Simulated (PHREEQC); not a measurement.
Dissolve 67 mmol/kgw HF, 14 mmol/kgw (NH4)2SiF6 and 0.11 mmol/kgw H3BO3 at 65 °C. Closed to the air; pH follows from the charge balance.

Model: ion-association model, wateq4f.dat, run in PHREEQC.

Question: Give the saturation index SI = log(IAP/K) of SiO2(a) (SiO2), Quartz (SiO2), Chalcedony (SiO2), before anything precipitates. Which could form?

Answer: SiO2(a) -4.65; Quartz -3.61; Chalcedony -3.92. All of them are undersaturated. (pH 2.31.)

Constants without temperature data keep their 25 °C values here. SiF6-2 is the database's only silicon fluoride. Real BF4- forms and hydrolyses slowly; the run takes it at equilibrium.

A positive SI says that a solid can form, not how fast.
